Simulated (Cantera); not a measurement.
What does this Cantera script print?

```python
import numpy as np
import cantera as ct

gas_names = """
    C CF CF2 CF3 CF4 CH CHF3 CH2 CH2F2 CH3 CH3F CH4 C2 C2F2 C2F4 C2H C2HF C2H2,acetylene C2H2,vinylidene
    C2H3,vinyl C2H4 C2H5 C2H6 C3 C3H3,propargyl C3H4,allene C3H4,propyne C3H4,cyclo- C3H5,allyl
    C3H6,propylene C3H6,cyclo- C3H7,n-propyl C3H7,i-propyl C3H8 C4 C4H2 C4H4,1,3-cyclo- C4H6,butadiene
    C4H6,2-butyne C4H6,cyclo- C4H8,1-butene C4H8,cis2-buten C4H8,tr2-butene C4H8,isobutene C4H8,cyclo-
    C4H9,n-butyl C4H9,i-butyl C4H9,s-butyl C4H9,t-butyl C4H10,isobutane C4H10,n-butane C5 C5H6,1,3cyclo-
    C5H8,cyclo- C5H10,1-pentene C5H10,cyclo- C5H11,pentyl C5H11,t-pentyl C5H12,n-pentane C5H12,i-pentane
    CH3C(CH3)2CH3 C6H2 C6H5,phenyl C6H6 C6H10,cyclo- C6H12,1-hexene C6H12,cyclo- C6H13,n-hexyl
    C7H7,benzyl C7H8 C7H14,1-heptene C7H15,n-heptyl C7H16,n-heptane C8H8,styrene C8H10,ethylbenz
    C8H16,1-octene C8H17,n-octyl C8H18,isooctane C8H18,n-octane C9H19,n-nonyl C10H8,naphthale
    C10H21,n-decyl C12H9,o-bipheny C12H10,bipheny F F2 H HF H2 H2F2 H3F3 H4F4 H5F5 H6F6 H7F7
""".split()
cond_names = """
    C(gr) C6H6(L) C7H8(L) C8H18(L),n-octa
""".split()


def load(file, names, dense=False):
    # The tables refer to 1 bar. Condensed volumes are neglected.
    table = {s.name: s for s in ct.Species.list_from_file(file)}
    out = []
    for n in names:
        d = dict(table[n].input_data)
        d["thermo"] = dict(d["thermo"], **{"reference-pressure": 1e5})
        if dense:
            d["equation-of-state"] = {"model": "constant-volume", "density": "1e6 g/cm^3"}
        out.append(ct.Species.from_dict(d))
    return out


gas = ct.Solution(thermo="ideal-gas", species=load("nasa_gas.yaml", gas_names))
cond = {s.name: ct.Solution(thermo="fixed-stoichiometry", species=[s], name=s.name)
        for s in load("nasa_condensed.yaml", cond_names, dense=True)}
atoms = {
    'C2F6': {'C': 2, 'F': 6},
    'CH4': {'C': 1, 'H': 4},
}
top_T = {'C(gr)': 4500}  # K; cautious upper limits of use, not melting points


def equilibrate(T, P, feed):
    n = {}
    for name, mol in feed.items():
        for a, k in atoms[name].items():
            n[a] = n.get(a, 0.0) + k * mol
    gas.TPX = T, P, n
    mass = sum(n.values()) * gas.mean_molecular_weight
    gas.equilibrate("TP")
    valid = [c for c in cond.values() if c.min_temp <= T <= top_T.get(c.name, c.max_temp)]
    mix = ct.Mixture([(gas, mass / gas.mean_molecular_weight)] + [(c, 0.0) for c in valid])
    mix.T, mix.P = T, P
    mix.equilibrate("TP", solver="gibbs", rtol=1e-10, max_steps=50000)
    return mix


results = []
feed = {'C2F6': 1, 'CH4': 0.23}  # mol
P = 1333.22  # Pa
for T in [2373, 2423, 2473, 2523, 2573, 2623, 2673, 2723, 2773]:
    mix = equilibrate(T, P, feed)
    results.append((T, P, feed, dict(zip(mix.species_names, mix.species_moles))))

top = {s: max(r[3][s] / sum(r[3][g] for g in gas_names) for r in results) for s in gas_names}
cols = sorted((s for s in top if top[s] > 0.001), key=lambda s: -top[s])[:9]
seen = [c for c in cond_names if any(r[3].get(c, 0) > 1e-12 for r in results)]
print("log10 of partial pressures in bar; condensed amounts in mol")
print(f"{'T/K':>10s}" + "".join(f"{s[:9]:>10s}" for s in cols + seen))
for T, P, feed, n in results:
    ng = sum(n[g] for g in gas_names)
    print(f"{T:10.4g}" + "".join(f"{np.log10(max(n[s] / ng * P / 1e5, 1e-99)):10.3f}" for s in cols)
          + "".join(f"{n.get(c, 0):10.4g}" for c in seen))
```

Result:

```
log10 of partial pressures in bar; condensed amounts in mol
       T/K         F       CF2        HF       CF4        CF       CF3        C3     C(gr)
      2373    -2.393    -2.323    -2.483    -2.990    -4.058    -3.860    -7.209    0.5504
      2423    -2.315    -2.332    -2.516    -3.255    -3.907    -3.958    -6.841    0.5868
      2473    -2.251    -2.363    -2.543    -3.554    -3.774    -4.085    -6.488    0.6669
      2523    -2.199    -2.412    -2.566    -3.877    -3.655    -4.234    -6.150    0.7766
      2573    -2.156    -2.473    -2.585    -4.217    -3.548    -4.399    -5.825    0.9004
      2623    -2.121    -2.544    -2.602    -4.569    -3.451    -4.577    -5.513     1.025
      2673    -2.093    -2.624    -2.617    -4.930    -3.364    -4.765    -5.213     1.141
      2723    -2.071    -2.711    -2.630    -5.297    -3.285    -4.961    -4.924      1.24
      2773    -2.054    -2.803    -2.643    -5.668    -3.214    -5.163    -4.646     1.314
```

Equilibrium computed with Cantera from the NASA thermochemical tables; the gas is ideal and each condensed phase is pure. The feed counts by its element totals alone. Gases not in the tables: C2F6 and larger saturated fluorocarbons.
